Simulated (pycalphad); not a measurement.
Computed with pycalphad from the COST 507 light-alloy database (1999), at 1 atm. The data set is of 1999 and partly superseded. Kinetics are ignored, which matters at the lower temperatures.

Molar enthalpy of Hf-8.74B (at.%) in equilibrium (SER reference):

```json
[
 {"T (K)": "3400", "H (kJ/mol)": "134.35", "phases": "liquid"},
 {"T (K)": "3200", "H (kJ/mol)": "125.77", "phases": "liquid"},
 {"T (K)": "3000", "H (kJ/mol)": "117.19", "phases": "liquid"},
 {"T (K)": "2800", "H (kJ/mol)": "108.61", "phases": "liquid"},
 {"T (K)": "2600", "H (kJ/mol)": "100.03", "phases": "liquid"},
 {"T (K)": "2500", "H (kJ/mol)": "95.74", "phases": "liquid"},
 {"T (K)": "2400", "H (kJ/mol)": "91.46", "phases": "liquid"},
 {"T (K)": "2200", "H (kJ/mol)": "73.63", "phases": "liquid + bcc"},
 {"T (K)": "2100", "H (kJ/mol)": "48.96", "phases": "bcc + BM"},
 {"T (K)": "2000", "H (kJ/mol)": "40.66", "phases": "hcp + BM"},
 {"T (K)": "1800", "H (kJ/mol)": "32.83", "phases": "hcp + BM"},
 {"T (K)": "1600", "H (kJ/mol)": "25.40", "phases": "hcp + BM"},
 {"T (K)": "1400", "H (kJ/mol)": "18.35", "phases": "hcp + BM"},
 {"T (K)": "1200", "H (kJ/mol)": "11.68", "phases": "hcp + BM"},
 {"T (K)": "1000", "H (kJ/mol)": "5.38", "phases": "hcp + BM"},
 {"T (K)": "800", "H (kJ/mol)": "-0.57", "phases": "hcp + BM"},
 {"T (K)": "600", "H (kJ/mol)": "-6.17", "phases": "hcp + BM"}
]
```

Cooling from 2400 K to 2100 K, across the freezing range, releases 42.5 kJ/mol, or 259 J/g. The slope is 43 J/(mol K) in the liquid and 83 J/(mol K) just below the solidus, where it includes any heat of precipitation. Liquidus 2334 K, solidus 2154 K. Changes were sought between steps of 100 K, so a narrower field can be missed.

Database names, with the compositions (at.%) that they take in these runs: BM: Hf 50 B 50.
